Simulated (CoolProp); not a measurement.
A single-stage vapour-compression cycle with the fluid: evaporating at 278.15 K (dew point), condensing at 332.15 K (bubble point), superheat 10 K, subcooling 8 K, compressor efficiency 0.65, no pressure losses. The same conditions are run with several fluids, on thermodynamics alone (safety and materials aside).

Model: reference Helmholtz-energy equation of state of each fluid (isopentane: Lemmon 2006; cyclopentane: Gedanitz 2015; R1336mzz(E): Akasaka 2023; n-butane: Bücker 2006; R410A: Lemmon 2003; R11: Jacobsen 1992), in CoolProp. Blends and air are pseudo-pure fits.

| fluid | cooling COP | pressure ratio | discharge temperature (K) | refrigerating effect (kJ/kg) | volumetric capacity (kJ/m³) |
|---|---|---|---|---|---|
| isopentane | 2.84 | 6.22 | 347.1 | 271 | 355 |
| cyclopentane | 2.99 | 7.66 | 376.0 | 347 | 185 |
| R1336mzz(E) | 2.66 | 6.16 | 343.9 | 106 | 678 |
| n-butane | 2.81 | 5.01 | 352.2 | 284 | 894 |
| R410A | 2.35 | 4.03 | 381.1 | 148 | 4940 |
| R11 | 2.95 | 6.15 | 378.5 | 153 | 444 |
